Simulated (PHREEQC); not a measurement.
PHREEQC input (Pitzer model, pitzer.dat):

```
SOLUTION 1
  temp 40
  units mol/kgw
  pH 7 charge
  Cl 1.2
  Na 1.31
  C(4) 0.11
END
```

Output (species under 1e-08 mol/kgw left out):

```
Initial solution 1.

-----------------------------Solution composition------------------------------

	Elements           Molality       Moles

	C(4)              1.100e-01   1.100e-01
	Cl                1.200e+00   1.200e+00
	Na                1.310e+00   1.310e+00

----------------------------Description of solution----------------------------

                                       pH  =   7.613      Charge balance
                                       pe  =   4.000
    Specific Conductance (µS/cm,  40°C)  = 129598
                        Density (g/cm³)  =   1.04319
                               Volume (L)  =   1.03464
                        Activity of water  =   0.956
                 Ionic strength (mol/kgw)  =   1.312e+00
                       Mass of water (kg)  =   1.000e+00
                 Total alkalinity (eq/kg)  =   1.100e-01
                       Total CO2 (mol/kg)  =   1.100e-01
                       Temperature (°C)  =  40.00
                  Electrical balance (eq)  =  -4.732e-10
 Percent error, 100*(Cat-|An|)/(Cat+|An|)  =  -0.00
                               Iterations  =  13
                         Gamma iterations  =   4
                      Osmotic coefficient  =   0.94386
                         Density of water  =   0.99221
                                  Total H  = 1.111183e+02
                                  Total O  = 5.583414e+01

----------------------------Distribution of species----------------------------

                                                    MacInnes  MacInnes
                                MacInnes       Log       Log       Log    mole V
   Species          Molality    Activity  Molality  Activity     Gamma  cm³/mol

   OH-             2.189e-06   1.148e-06    -5.660    -5.940    -0.280     -1.15
   H+              2.546e-08   2.439e-08    -7.594    -7.613    -0.019      0.00
   H2O             5.551e+01   9.564e-01     1.744    -0.019     0.000     18.16
C(4)          1.100e-01
   HCO3-           1.058e-01   5.203e-02    -0.975    -1.284    -0.308     28.53
   CO2             2.081e-03   2.569e-03    -2.682    -2.590     0.091     35.16
   CO3-2           2.079e-03   1.250e-04    -2.682    -3.903    -1.221      2.09
Cl            1.200e+00
   Cl-             1.200e+00   7.124e-01     0.079    -0.147    -0.226     19.37
Na            1.310e+00
   Na+             1.310e+00   9.377e-01     0.117    -0.028    -0.145      0.35

------------------------------Saturation indices-------------------------------

  Phase               SI** log IAP   log K(313 K,   1 atm)

  CO2(g)           -0.97     -2.59   -1.63  CO2
  H2O(g)           -1.16     -0.02    1.14  H2O
  Halite           -1.78     -0.18    1.61  NaCl
  Nahcolite        -0.80    -11.54  -10.74  NaHCO3
  Natron           -3.33     -4.15   -0.82  Na2CO3:10H2O
  Trona            -4.16    -15.54  -11.38  Na3H(CO3)2:2H2O

**For a gas, SI = log10(fugacity). Fugacity = pressure * phi / 1 atm.
  For ideal gases, phi = 1.
```

Precipitation was switched off in this run. In brines, pH and single-ion activities rest on the MacInnes convention. Away from 25 °C the constants follow the database's enthalpies or fits; those with neither stay at their 25 °C values. Rows of some solids may be left out of the saturation table. The pe isn't typed and stays at its default of 4, so the indices of metals, sulfur and redox gases mean little. Solids whose constants lack an enthalpy keep their 25 °C log K in the table.
